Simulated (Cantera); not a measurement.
# Reactions in the system Ba-N-O

Standard-state values (1 bar) from the NASA 1993 polynomials, evaluated with Cantera. Values are per mole of reaction as written; species without (g) are pure solids or liquids, kept so even where they would boil at 1 bar.

Ba + N₂O(g) = BaO + N₂(g)

| T (K) | ΔH° (kJ) | ΔS° (J/K) | ΔG° (kJ) | log10 K | condensed phases |
|---|---|---|---|---|---|
| 1323 | -638.3 | -24.7 | -605.6 | 23.91 | Ba(l), BaO(s) |
| 1523 | -639.1 | -25.2 | -600.7 | 20.60 | Ba(l), BaO(s) |
| 1723 | -639.6 | -25.6 | -595.6 | 18.05 | Ba(l), BaO(s) |
| 1923 | -640.0 | -25.8 | -590.4 | 16.04 | Ba(l), BaO(s) |
| 2123 | -640.2 | -25.9 | -585.3 | 14.40 | Ba(l), BaO(s) |
| 2323 | -581.5 | -0.2 | -581.0 | 13.07 | Ba(l), BaO(l) |
| 2523 | -581.3 | -0.1 | -581.0 | 12.03 | Ba(l), BaO(l) |
